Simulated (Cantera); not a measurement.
An adiabatic, constant-volume homogeneous reactor starts with C2H4 : O2 : N2 = 1 : 1.5 : 5.64 (molar parts), equivalence ratio 2.0, at 975 K and 7500 Torr. Integrator tolerance rtol = 1e-08.

Computed with Cantera and GRI-Mech 3.0 (53 species, 325 reactions). GRI-Mech 3.0 was tuned for natural gas; its chemistry of ethylene as a main component is partial and can be far from experiment. Below about 1000 K GRI-Mech 3.0 lacks low-temperature oxidation paths.

```json
[
 {"quantity": "time of steepest temperature rise", "before": "0.112 s", "after": "2.71 µs"},
 {"quantity": "temperature at 7.00 s", "before": "2830 K", "after": "3236 K"},
 {"quantity": "equilibrium temperature", "before": "2830 K", "after": "3236 K"},
 {"quantity": "x(C2H4) at 7.00 s", "before": "<1e-12 (gas-phase equilibrium <1e-12)", "after": "<1e-12 (gas-phase equilibrium <1e-12)"},
 {"quantity": "x(O2) at 7.00 s", "before": "8.48e-6 (gas-phase equilibrium 8.48e-6)", "after": "0.000171 (gas-phase equilibrium 0.000171)"},
 {"quantity": "x(H2O) at 7.00 s", "before": "0.0834 (gas-phase equilibrium 0.0834)", "after": "0.0776 (gas-phase equilibrium 0.0776)"},
 {"quantity": "x(OH) at 7.00 s", "before": "0.00108 (gas-phase equilibrium 0.00108)", "after": "0.00571 (gas-phase equilibrium 0.00571)"},
 {"quantity": "x(HCO) at 7.00 s", "before": "3.23e-6 (gas-phase equilibrium 3.23e-6)", "after": "5.93e-6 (gas-phase equilibrium 5.93e-6)"}
]
```

### Question
Name the change that produced these shifts.
A. initial temperature 975 to 1498 K
B. initial temperature 975 to 1200 K
C. pressure from 7500 Torr to 413 Torr
D. initial temperature 975 to 1598 K

### Answer
D, initial temperature 975 to 1598 K
